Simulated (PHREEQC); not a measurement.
## Sulfide liquor

A solution holds 20 mmol/kgw Na2S, 0.078 mmol/kgw NaHCO3, 0.18 mmol/kgw FeCl2 and 22 mmol/kgw NaH2PO4, at 25 °C. Closed to the air; pH follows from the charge balance.

Computed with PHREEQC (ion-association model, phreeqc.dat).

Give the saturation index SI = log(IAP/K) of Siderite (FeCO3), Vivianite (Fe3(PO4)2:8H2O), Mackinawite (FeS), before anything precipitates. Which could form?

Siderite -5.00; Vivianite -5.06; Mackinawite +1.47. Supersaturated: Mackinawite. (pH 8.15.)

A positive SI says that a solid can form, not how fast.
